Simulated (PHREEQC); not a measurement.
PHREEQC input (ion-association model, phreeqc.dat):

```
SOLUTION 1
  temp 5
  units mmol/kgw
  pH 7 charge
  S(6) 0.092
  Ca 0.092
  P 0.08
  Na 0.16
END
```

Output (species under 1e-12 mol/kgw left out):

```
Initial solution 1.

-----------------------------Solution composition------------------------------

	Elements           Molality       Moles

	Ca                9.200e-05   9.200e-05
	Na                1.600e-04   1.600e-04
	P                 8.000e-05   8.000e-05
	S(6)              9.200e-05   9.200e-05

----------------------------Description of solution----------------------------

                                       pH  =   8.695      Charge balance
                                       pe  =   4.000
    Specific Conductance (µS/cm,   5°C)  = 23
                        Density (g/cm³)  =   0.99999
                               Volume (L)  =   1.00004
                        Activity of water  =   1.000
                 Ionic strength (mol/kgw)  =   5.876e-04
                       Mass of water (kg)  =   1.000e+00
                 Total alkalinity (eq/kg)  =   8.000e-05
                       Temperature (°C)  =   5.00
                  Electrical balance (eq)  =   5.338e-14
 Percent error, 100*(Cat-|An|)/(Cat+|An|)  =   0.00
                               Iterations  =   9
                                  Total H  = 1.110125e+02
                                  Total O  = 5.550691e+01

----------------------------Distribution of species----------------------------

                                               Log       Log       Log    mole V
   Species          Molality    Activity  Molality  Activity     Gamma  cm³/mol

   OH-             9.478e-07   9.227e-07    -6.023    -6.035    -0.012     -5.52
   H+              2.073e-09   2.020e-09    -8.683    -8.695    -0.011      0.00
   H2O             5.551e+01   1.000e+00     1.744    -0.000     0.000     18.02
Ca            9.200e-05
   Ca+2            8.755e-05   7.875e-05    -4.058    -4.104    -0.046    -18.65
   CaHPO4          1.924e-06   1.925e-06    -5.716    -5.716     0.000     (0)
   CaPO4-          1.545e-06   1.505e-06    -5.811    -5.823    -0.011     (0)
   CaSO4           9.752e-07   9.753e-07    -6.011    -6.011     0.000      6.45
   CaOH+           6.645e-09   6.469e-09    -8.178    -8.189    -0.012     (0)
   CaH2PO4+        3.343e-09   3.256e-09    -8.476    -8.487    -0.011     (0)
Na            1.600e-04
   Na+             1.599e-04   1.557e-04    -3.796    -3.808    -0.012     -2.97
   NaSO4-          5.722e-08   5.573e-08    -7.242    -7.254    -0.011     13.80
   NaHPO4-         2.074e-08   2.020e-08    -7.683    -7.695    -0.011     34.03
P             8.000e-05
   HPO4-2          7.399e-05   6.654e-05    -4.131    -4.177    -0.046      6.98
   H2PO4-          2.507e-06   2.441e-06    -5.601    -5.612    -0.011     33.60
   CaHPO4          1.924e-06   1.925e-06    -5.716    -5.716     0.000     (0)
   CaPO4-          1.545e-06   1.505e-06    -5.811    -5.823    -0.011     (0)
   NaHPO4-         2.074e-08   2.020e-08    -7.683    -7.695    -0.011     34.03
   PO4-3           1.231e-08   9.675e-09    -7.910    -8.014    -0.105    -21.81
   CaH2PO4+        3.343e-09   3.256e-09    -8.476    -8.487    -0.011     (0)
S(6)          9.200e-05
   SO4-2           9.097e-05   8.180e-05    -4.041    -4.087    -0.046     10.26
   CaSO4           9.752e-07   9.753e-07    -6.011    -6.011     0.000      6.45
   NaSO4-          5.722e-08   5.573e-08    -7.242    -7.254    -0.011     13.80
   HSO4-           1.109e-11   1.080e-11   -10.955   -10.967    -0.012     38.19

------------------------------Saturation indices-------------------------------

  Phase               SI** log IAP   log K(278 K,   1 atm)

  Gypsum           -3.59     -8.19   -4.60  CaSO4:2H2O
  H2(g)           -25.41    -28.45   -3.03  H2
  H2O(g)           -2.06     -0.00    2.06  H2O
  Hydroxyapatite    3.24      1.73   -1.52  Ca5(PO4)3OH
  O2(g)           -39.69    -42.41   -2.71  O2

**For a gas, SI = log10(fugacity). Fugacity = pressure * phi / 1 atm.
  For ideal gases, phi = 1.
```

This is a speciation only: nothing precipitates in the calculation. The solution is supersaturated, for example in Hydroxyapatite, so a real one may precipitate; this is no full list. At this temperature some constants are extrapolated from 25 °C, and those without enthalpy data are left unchanged. Rows of some solids may be left out of the saturation table. The pe isn't typed and stays at its default of 4, so the indices of metals, sulfur and redox gases mean little. Solids whose constants lack an enthalpy keep their 25 °C log K in the table.
